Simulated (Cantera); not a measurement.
**Premixed flame**

A freely propagating, adiabatic, planar premixed flame of 6.18 % C2H6, 19.7 % O2, 74.2 % N2, unburnt at 350 K and 150000 Pa; mixture-averaged transport, grid criteria slope 0.08 and curve 0.16, no radiation.

Computed with Cantera and GRI-Mech 3.0 (53 species, 325 reactions). Burning velocities carry a grid error of a few per cent, more on coarse grids.

| z (mm) | T (K) | u (m/s) | x C2H6 | x O2 | x NO | x HCN | x NO2 | x HO2 |
|---|---|---|---|---|---|---|---|---|
| -0.753 | 350 | 0.509 | 0.0617 | 0.196 | <1e-8 | <1e-8 | <1e-8 | 8.23e-8 |
| -0.502 | 352 | 0.512 | 0.0616 | 0.196 | <1e-8 | <1e-8 | <1e-8 | 7.85e-7 |
| -0.376 | 360 | 0.525 | 0.0614 | 0.195 | <1e-8 | <1e-8 | 2.96e-8 | 4.06e-6 |
| -0.251 | 423 | 0.622 | 0.0600 | 0.189 | 9.28e-8 | 9.54e-8 | 2.96e-7 | 4.18e-5 |
| -0.125 | 873 | 1.32 | 0.0436 | 0.148 | 2.79e-6 | 1.39e-6 | 1.19e-6 | 0.000384 |
| -0.0627 | 1327 | 2.05 | 0.0198 | 0.103 | 8.22e-6 | 3.44e-6 | 3.48e-7 | 0.000320 |
| 0 | 1745 | 2.75 | 0.00140 | 0.0541 | 1.63e-5 | 6.64e-6 | 2.13e-8 | 0.000131 |
| 0.0627 | 1921 | 3.03 | 3.94e-6 | 0.0259 | 2.73e-5 | 6.35e-6 | <1e-8 | 1.75e-5 |
| 0.125 | 1973 | 3.09 | <1e-8 | 0.0159 | 3.53e-5 | 2.94e-6 | <1e-8 | 6.96e-6 |
| 0.251 | 2027 | 3.16 | <1e-8 | 0.0107 | 4.21e-5 | 4.68e-7 | <1e-8 | 4.50e-6 |
| 0.502 | 2090 | 3.24 | <1e-8 | 0.00801 | 4.89e-5 | 1.89e-8 | <1e-8 | 3.08e-6 |
| 1.00 | 2157 | 3.33 | <1e-8 | 0.00563 | 5.84e-5 | <1e-8 | <1e-8 | 1.91e-6 |
| 2.01 | 2214 | 3.41 | <1e-8 | 0.00347 | 7.13e-5 | <1e-8 | <1e-8 | 1.04e-6 |
x: mole fraction of selected species; z is measured from the peak of heat release.

laminar burning velocity: 50.8 cm/s
thermal thickness: 0.251 mm
peak x(HCN): 7.37e-6
peak x(HO2): 0.000393
grid points: 146
